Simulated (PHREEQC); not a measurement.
Part of a PHREEQC output (ion-association model, wateq4f.dat) (species under 1e-09 mol/kgw left out):

```
Initial solution 1.

-----------------------------Solution composition------------------------------

	Elements           Molality       Moles

	B                 3.200e-02   3.200e-02
	Cl                8.900e-03   8.900e-03
	Cu(2)             1.600e-02   1.600e-02
	F                 1.280e-01   1.280e-01
	K                 7.600e-03   7.600e-03

----------------------------Description of solution----------------------------

                                       pH  =   2.763      Charge balance
                                       pe  =   4.000
                        Activity of water  =   0.999
                 Ionic strength (mol/kgw)  =   5.551e-02
                       Mass of water (kg)  =   1.000e+00
                 Total alkalinity (eq/kg)  =  -9.730e-02
                       Temperature (°C)  =  60.00
                  Electrical balance (eq)  =   7.123e-11
 Percent error, 100*(Cat-|An|)/(Cat+|An|)  =   0.00
                               Iterations  =   9
                                  Total H  = 1.110349e+02
                                  Total O  = 5.551678e+01

----------------------------Distribution of species----------------------------

                                               Log       Log       Log    mole V
   Species          Molality    Activity  Molality  Activity     Gamma  cm³/mol

   H+              2.052e-03   1.725e-03    -2.688    -2.763    -0.075      0.00
   H2O             5.551e+01   9.987e-01     1.744    -0.001     0.000     18.32
B             3.200e-02
   BF4-            2.676e-02   2.090e-02    -1.572    -1.680    -0.107     (0)
   H3BO3           2.156e-03   2.184e-03    -2.666    -2.661     0.006     (0)
   BF3OH-          2.067e-03   1.614e-03    -2.685    -2.792    -0.107     (0)
   BF2(OH)2-       1.009e-03   7.881e-04    -2.996    -3.103    -0.107     (0)
   BF(OH)3-        2.963e-06   2.314e-06    -5.528    -5.636    -0.107     (0)
   H2BO3-          1.652e-09   1.290e-09    -8.782    -8.889    -0.107     (0)
Cl            8.900e-03
   Cl-             8.214e-03   6.525e-03    -2.085    -2.185    -0.100     (0)
   CuCl+           6.811e-04   5.437e-04    -3.167    -3.265    -0.098     (0)
   CuCl2           2.639e-06   2.673e-06    -5.579    -5.573     0.006     (0)
Cu(2)         1.600e-02
   Cu+2            1.493e-02   6.679e-03    -1.826    -2.175    -0.349     (0)
   CuCl+           6.811e-04   5.437e-04    -3.167    -3.265    -0.098     (0)
   CuF+            3.865e-04   3.106e-04    -3.413    -3.508    -0.095     (0)
   CuCl2           2.639e-06   2.673e-06    -5.579    -5.573     0.006     (0)
   CuOH+           4.842e-08   3.866e-08    -7.315    -7.413    -0.098     (0)
   Cu2(OH)2+2      3.517e-08   1.466e-08    -7.454    -7.834    -0.380     (0)
F             1.280e-01
   BF4-            2.676e-02   2.090e-02    -1.572    -1.680    -0.107     (0)
   HF              9.581e-03   9.704e-03    -2.019    -2.013     0.006     (0)
   F-              2.418e-03   1.917e-03    -2.617    -2.717    -0.101     (0)
   BF3OH-          2.067e-03   1.614e-03    -2.685    -2.792    -0.107     (0)
   BF2(OH)2-       1.009e-03   7.881e-04    -2.996    -3.103    -0.107     (0)
   CuF+            3.865e-04   3.106e-04    -3.413    -3.508    -0.095     (0)
   HF2-            1.031e-04   8.177e-05    -3.987    -4.087    -0.101     (0)
   H2F2            6.332e-05   6.414e-05    -4.198    -4.193     0.006     (0)
   BF(OH)3-        2.963e-06   2.314e-06    -5.528    -5.636    -0.107     (0)
K             7.600e-03
   K+              7.600e-03   6.037e-03    -2.119    -2.219    -0.100     (0)

------------------------------Saturation indices-------------------------------

  Phase               SI** log IAP   log K(333 K,   1 atm)

  Atacamite        -4.15      1.75    5.90  Cu2(OH)3Cl
  Cu(OH)2          -4.12      3.35    7.47  Cu(OH)2
  CuF2             -5.96     -7.61   -1.65  CuF2
  CuF2:2H2O        -2.78     -7.61   -4.83  CuF2:2H2O
  H2(g)           -13.53    -16.81   -3.29  H2
  H2O(g)           -0.70     -0.00    0.70  H2O
  Melanothallite   -9.33     -6.55    2.78  CuCl2
  O2(g)           -45.58    -48.65   -3.06  O2
  Tenorite         -3.10      3.35    6.45  CuO

**For a gas, SI = log10(fugacity). Fugacity = pressure * phi / 1 atm.
  For ideal gases, phi = 1.
```

Question: What share of the Cu does its main species hold, and what mean charge does dissolved Cu carry?

Answer: Cu+2 holds 93 % of the Cu; over all its species the charge per Cu is 1.93.

Precipitation was switched off in this run. Species that the database lacks are ignored. Away from 25 °C the constants follow the database's enthalpies or fits; those with neither stay at their 25 °C values. Real BF4- forms and hydrolyses slowly; the run takes it at equilibrium. Rows of some solids may be left out of the saturation table. The pe isn't typed and stays at its default of 4, so the indices of metals, sulfur and redox gases mean little. Solids whose constants lack an enthalpy keep their 25 °C log K in the table.
